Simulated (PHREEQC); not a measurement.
Consider water at 20 °C with 5.6 mmol/kgw NH4HF2, 18 mmol/kgw H2SiF6, 170 mmol/kgw HBF4 and 11 mmol/kgw HCl. Closed to the air; pH follows from the charge balance.

Equilibrium calculation in PHREEQC: ion-association model, wateq4f.dat.

Give the saturation index SI = log(IAP/K) of Chalcedony (SiO2), Quartz (SiO2), SiO2(a) (SiO2), before anything precipitates. Which could form?

Chalcedony -1.63; Quartz -1.18; SiO2(a) -2.48. All of them are undersaturated. (pH 0.78.)

SiF6-2 is the database's only silicon fluoride. Real BF4- forms and hydrolyses slowly; the run takes it at equilibrium.
